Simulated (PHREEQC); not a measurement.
PHREEQC input (ion-association model, phreeqc.dat):

```
SOLUTION 1
  temp 25
  units mmol/kgw
  pH 2.49
  pe 9.7
  Na 19.8
  K 3.74
  Ca 4.34
  Mg 5.46
  Cl 14.6
  S(6) 16.7
  Cu(2) 0.0929
END
```

Output (species under 1e-12 mol/kgw left out):

```
Initial solution 1.

-----------------------------Solution composition------------------------------

	Elements           Molality       Moles

	Ca                4.340e-03   4.340e-03
	Cl                1.460e-02   1.460e-02
	Cu(2)             9.290e-05   9.290e-05
	K                 3.740e-03   3.740e-03
	Mg                5.460e-03   5.460e-03
	Na                1.980e-02   1.980e-02
	S(6)              1.670e-02   1.670e-02

----------------------------Description of solution----------------------------

                                       pH  =   2.490
                                       pe  =   9.700
    Specific Conductance (µS/cm,  25°C)  = 5157
                        Density (g/cm³)  =   0.99965
                               Volume (L)  =   1.00339
                        Activity of water  =   0.999
                 Ionic strength (mol/kgw)  =   5.749e-02
                       Mass of water (kg)  =   1.000e+00
                 Total alkalinity (eq/kg)  =  -5.743e-03
                       Temperature (°C)  =  25.00
                  Electrical balance (eq)  =   1.068e-03
 Percent error, 100*(Cat-|An|)/(Cat+|An|)  =   1.35
                               Iterations  =   5
                                  Total H  = 1.110182e+02
                                  Total O  = 5.557302e+01

----------------------------Distribution of species----------------------------

                                               Log       Log       Log    mole V
   Species          Molality    Activity  Molality  Activity     Gamma  cm³/mol

   H+              3.816e-03   3.236e-03    -2.418    -2.490    -0.072      0.00
   OH-             3.896e-12   3.124e-12   -11.409   -11.505    -0.096     -3.85
   H2O             5.551e+01   9.989e-01     1.744    -0.000     0.000     18.07
Ca            4.340e-03
   Ca+2            3.096e-03   1.410e-03    -2.509    -2.851    -0.341    -17.59
   CaSO4           1.212e-03   1.228e-03    -2.916    -2.911     0.006      7.50
   CaHSO4+         3.213e-05   2.613e-05    -4.493    -4.583    -0.090     (0)
Cl            1.460e-02
   Cl-             1.460e-02   1.175e-02    -1.836    -1.930    -0.094     18.27
   CuCl+           1.147e-06   9.257e-07    -5.941    -6.034    -0.093      0.85
   CuCl2           5.767e-09   5.844e-09    -8.239    -8.233     0.006     31.02
Cu(2)         9.290e-05
   Cu+2            6.287e-05   2.926e-05    -4.202    -4.534    -0.332    -26.09
   CuSO4           2.887e-05   2.926e-05    -4.539    -4.534     0.006     13.09
   CuCl+           1.147e-06   9.257e-07    -5.941    -6.034    -0.093      0.85
   CuCl2           5.767e-09   5.844e-09    -8.239    -8.233     0.006     31.02
   CuOH+           1.119e-10   9.033e-11    -9.951   -10.044    -0.093     (0)
K             3.740e-03
   K+              3.618e-03   2.907e-03    -2.442    -2.537    -0.095      9.18
   KSO4-           1.219e-04   1.000e-04    -3.914    -4.000    -0.086     34.30
Mg            5.460e-03
   Mg+2            3.568e-03   1.670e-03    -2.448    -2.777    -0.330    -21.28
   MgSO4           1.892e-03   1.917e-03    -2.723    -2.717     0.006      5.84
   MgOH+           2.255e-12   1.871e-12   -11.647   -11.728    -0.081     (0)
Na            1.980e-02
   Na+             1.933e-02   1.579e-02    -1.714    -1.802    -0.088     -1.19
   NaSO4-          4.722e-04   3.875e-04    -3.326    -3.412    -0.086     15.60
S(6)          1.670e-02
   SO4-2           1.105e-02   4.897e-03    -1.957    -2.310    -0.353     15.30
   HSO4-           1.895e-03   1.541e-03    -2.722    -2.812    -0.090     40.47
   MgSO4           1.892e-03   1.917e-03    -2.723    -2.717     0.006      5.84
   CaSO4           1.212e-03   1.228e-03    -2.916    -2.911     0.006      7.50
   NaSO4-          4.722e-04   3.875e-04    -3.326    -3.412    -0.086     15.60
   KSO4-           1.219e-04   1.000e-04    -3.914    -4.000    -0.086     34.30
   CaHSO4+         3.213e-05   2.613e-05    -4.493    -4.583    -0.090     (0)
   CuSO4           2.887e-05   2.926e-05    -4.539    -4.534     0.006     13.09

------------------------------Saturation indices-------------------------------

  Phase               SI** log IAP   log K(298 K,   1 atm)

  Gypsum           -0.58     -5.16   -4.58  CaSO4:2H2O
  H2(g)           -24.43    -27.53   -3.10  H2
  H2O(g)           -1.50     -0.00    1.50  H2O
  Halite           -5.30     -3.73    1.57  NaCl
  O2(g)           -34.43    -37.32   -2.89  O2
  Sylvite          -5.37     -4.47    0.90  KCl

**For a gas, SI = log10(fugacity). Fugacity = pressure * phi / 1 atm.
  For ideal gases, phi = 1.
```

No solid was allowed to form. Complexes and solids missing from the database can't appear. Rows of some solids may be left out of the saturation table.
